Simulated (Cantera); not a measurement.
**Reactions in the system Ca-F-N**

Source: NASA polynomial tables (part measured, part estimated), evaluated in Cantera. Values are per mole of reaction as written; species without (g) are pure solids or liquids, kept so even where they would boil at 1 bar.

2 NF3(g) + 3 Ca(g) → 3 CaF2 + N2(g)

```
T (K)  ΔH° (kJ)  ΔS° (J/K)  ΔG° (kJ)  log10 K
-----  --------  ---------  --------  -------
2023    -3675.4     -365.0   -2937.1    75.83
2048    -3672.9     -363.8   -2927.9    74.68
2073    -3670.4     -362.5   -2918.9    73.55
2098    -3667.9     -361.3   -2909.8    72.45
2123    -3665.4     -360.2   -2900.8    71.37
```
